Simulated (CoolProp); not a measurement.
A single-stage vapour-compression cycle with the fluid: evaporating at 282.15 K (dew point), condensing at 314.15 K (bubble point), superheat 5 K, subcooling 2 K, compressor efficiency 0.6, no pressure losses. The same conditions are run with several fluids, on thermodynamics alone (safety and materials aside).

Computed with CoolProp (reference Helmholtz-energy equation of state of each fluid (propane: Lemmon 2009; trans-2-butene: Lemmon 2005; R1123: Akasaka 2020; c-C4F8 (RC318): Platzer 1990; R125: Lemmon 2005; R114: Platzer 1990)). The equations of Platzer and Polt are older, rougher fits.

Rank propane, trans-2-butene, R1123, c-C4F8 (RC318), R125, R114 by cooling COP, highest first.

trans-2-butene (4.75), R114 (4.62), propane (4.43), c-C4F8 (RC318) (4.33), R125 (3.95), R1123 (3.82)

```json
[
 {"fluid": "propane", "pressure ratio": "2.26", "discharge temperature (K)": "334.1", "refrigerating effect (kJ/kg)": "290", "volumetric capacity (kJ/m³)": "3780"},
 {"fluid": "trans-2-butene", "pressure ratio": "2.76", "discharge temperature (K)": "334.9", "refrigerating effect (kJ/kg)": "336", "volumetric capacity (kJ/m³)": "1130"},
 {"fluid": "R1123", "pressure ratio": "2.21", "discharge temperature (K)": "336.9", "refrigerating effect (kJ/kg)": "116", "volumetric capacity (kJ/m³)": "7050"},
 {"fluid": "c-C4F8 (RC318)", "pressure ratio": "2.79", "discharge temperature (K)": "315.8", "refrigerating effect (kJ/kg)": "81.5", "volumetric capacity (kJ/m³)": "1320"},
 {"fluid": "R125", "pressure ratio": "2.33", "discharge temperature (K)": "328.3", "refrigerating effect (kJ/kg)": "88.9", "volumetric capacity (kJ/m³)": "4790"},
 {"fluid": "R114", "pressure ratio": "2.81", "discharge temperature (K)": "324.1", "refrigerating effect (kJ/kg)": "108", "volumetric capacity (kJ/m³)": "999"}
]
```
